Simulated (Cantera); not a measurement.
Source: NASA polynomial tables (part measured, part estimated), evaluated in Cantera. Values are per mole of reaction as written; species without (g) are pure solids or liquids, kept so even where they would boil at 1 bar. VN, VO: taken at fixed stoichiometry.

3 VO₂(g) + VN = 2 V₂O₃ + N(g)

```json
[
 {"T (K)": "723", "ΔH° (kJ)": "___", "ΔS° (J/K)": "___", "ΔG° (kJ)": "___", "log10 K": "___"},
 {"T (K)": "823", "ΔH° (kJ)": "-1013.1", "ΔS° (J/K)": "-413.0", "ΔG° (kJ)": "-673.2", "log10 K": "42.73"},
 {"T (K)": "923", "ΔH° (kJ)": "-1005.9", "ΔS° (J/K)": "-404.7", "ΔG° (kJ)": "-632.3", "log10 K": "35.79"},
 {"T (K)": "1023", "ΔH° (kJ)": "___", "ΔS° (J/K)": "___", "ΔG° (kJ)": "___", "log10 K": "___"},
 {"T (K)": "1123", "ΔH° (kJ)": "___", "ΔS° (J/K)": "___", "ΔG° (kJ)": "___", "log10 K": "___"},
 {"T (K)": "1223", "ΔH° (kJ)": "-982.3", "ΔS° (J/K)": "-382.6", "ΔG° (kJ)": "-514.3", "log10 K": "21.97"}
]
```

Question: Complete the blanks.

Answer: 
- 723, ΔH° (kJ): -1020.2
- 723, ΔS° (J/K): -422.2
- 723, ΔG° (kJ): -715.0
- 723, log10 K: 51.65
- 1023, ΔH° (kJ): -998.4
- 1023, ΔS° (J/K): -397.0
- 1023, ΔG° (kJ): -592.3
- 1023, log10 K: 30.24
- 1123, ΔH° (kJ): -990.5
- 1123, ΔS° (J/K): -389.7
- 1123, ΔG° (kJ): -552.9
- 1123, log10 K: 25.72
